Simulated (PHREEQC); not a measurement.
Part of a PHREEQC output (ion-association model, wateq4f.dat) (species under 1e-09 mol/kgw left out):

```
Initial solution 1.

-----------------------------Solution composition------------------------------

	Elements           Molality       Moles

	As(5)             6.000e-02   6.000e-02
	F                 3.040e-02   3.040e-02
	N(-3)             1.100e-02   1.100e-02
	S(6)              1.500e-04   1.500e-04
	Si                4.200e-03   4.200e-03

----------------------------Description of solution----------------------------

                                       pH  =   1.986      Charge balance
                                       pe  =   4.000
                        Activity of water  =   0.998
                 Ionic strength (mol/kgw)  =   2.556e-02
                       Mass of water (kg)  =   1.000e+00
                 Total alkalinity (eq/kg)  =  -7.970e-02
                       Temperature (°C)  =  72.00
                  Electrical balance (eq)  =   2.443e-13
 Percent error, 100*(Cat-|An|)/(Cat+|An|)  =   0.00
                               Iterations  =  10
                                  Total H  = 1.112517e+02
                                  Total O  = 5.575301e+01

----------------------------Distribution of species----------------------------

                                               Log       Log       Log    mole V
   Species          Molality    Activity  Molality  Activity     Gamma  cm³/mol

   H+              1.186e-02   1.032e-02    -1.926    -1.986    -0.060      0.00
   H2O             5.551e+01   9.983e-01     1.744    -0.001     0.000     18.45
As(5)         6.000e-02
   H3AsO4          4.310e-02   4.336e-02    -1.365    -1.363     0.003     (0)
   H2AsO4-         1.690e-02   1.428e-02    -1.772    -1.845    -0.073     (0)
   HAsO4-2         2.238e-07   1.143e-07    -6.650    -6.942    -0.292     (0)
F             3.040e-02
   HF              1.384e-02   1.392e-02    -1.859    -1.856     0.003     (0)
   SiF6-2          2.653e-03   1.384e-03    -2.576    -2.859    -0.282     (0)
   F-              4.277e-04   3.595e-04    -3.369    -3.444    -0.075     (0)
   H2F2            8.021e-05   8.069e-05    -4.096    -4.093     0.003     (0)
   HF2-            2.598e-05   2.184e-05    -4.585    -4.661    -0.075     (0)
N(-3)         1.100e-02
   NH4+            1.100e-02   9.296e-03    -1.959    -2.032    -0.073     (0)
   NH4SO4-         3.562e-06   3.027e-06    -5.448    -5.519    -0.071     (0)
   NH3             8.871e-09   8.871e-09    -8.052    -8.052     0.000     (0)
S(6)          1.500e-04
   HSO4-           9.788e-05   8.290e-05    -4.009    -4.081    -0.072     (0)
   SO4-2           4.856e-05   2.528e-05    -4.314    -4.597    -0.284     (0)
   NH4SO4-         3.562e-06   3.027e-06    -5.448    -5.519    -0.071     (0)
Si            4.200e-03
   SiF6-2          2.653e-03   1.384e-03    -2.576    -2.859    -0.282     (0)
   H4SiO4          1.547e-03   1.556e-03    -2.810    -2.808     0.003     (0)

------------------------------Saturation indices-------------------------------

  Phase               SI** log IAP   log K(345 K,   1 atm)

  As2O5(cr)       -10.20     -2.72    7.47  As2O5
  Chalcedony        0.27     -2.81   -3.08  SiO2
  Cristobalite      0.23     -2.81   -3.04  SiO2
  H2(g)           -11.97    -15.30   -3.33  H2
  H2O(g)           -0.46     -0.00    0.46  H2O
  NH3(g)           -9.01     -8.05    0.95  NH3
  O2(g)           -45.59    -48.68   -3.09  O2
  Quartz            0.58     -2.81   -3.38  SiO2
  Silicagel        -0.23     -2.81   -2.57  SiO2
  SiO2(a)          -0.43     -2.81   -2.38  SiO2

**For a gas, SI = log10(fugacity). Fugacity = pressure * phi / 1 atm.
  For ideal gases, phi = 1.
```

Question: What share of the S does its main species hold, and what mean charge does dissolved S carry?

Answer: HSO4- holds 65 % of the S; over all its species the charge per S is -1.32.

No solid was allowed to form. Saturation is exceeded, for instance for Quartz (slow to form), Chalcedony (slow to form); the values hold only as long as no solid forms. Away from 25 °C the constants follow the database's enthalpies or fits; those with neither stay at their 25 °C values. SiF6-2 is the database's only silicon fluoride. Rows of some solids may be left out of the saturation table. The pe isn't typed and stays at its default of 4, so the indices of metals, sulfur and redox gases mean little. Solids whose constants lack an enthalpy keep their 25 °C log K in the table.
